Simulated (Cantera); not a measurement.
Reactions in the system Li-N-O

Source: NASA polynomial tables (part measured, part estimated), evaluated in Cantera. Values are per mole of reaction as written; species without (g) are pure solids or liquids, kept so even where they would boil at 1 bar.

NO₂(g) + 4 Li(g) → 2 Li₂O + N(g)

```csv
T (K),ΔH° (kJ),ΔS° (J/K),ΔG° (kJ),log10 K
2298,-1154.5,-400.0,-235.3,5.35
2348,-1150.6,-398.3,-215.4,4.79
2398,-1146.7,-396.7,-195.5,4.26
2448,-1142.8,-395.1,-175.7,3.75
2498,-1139.0,-393.5,-156.0,3.26
```
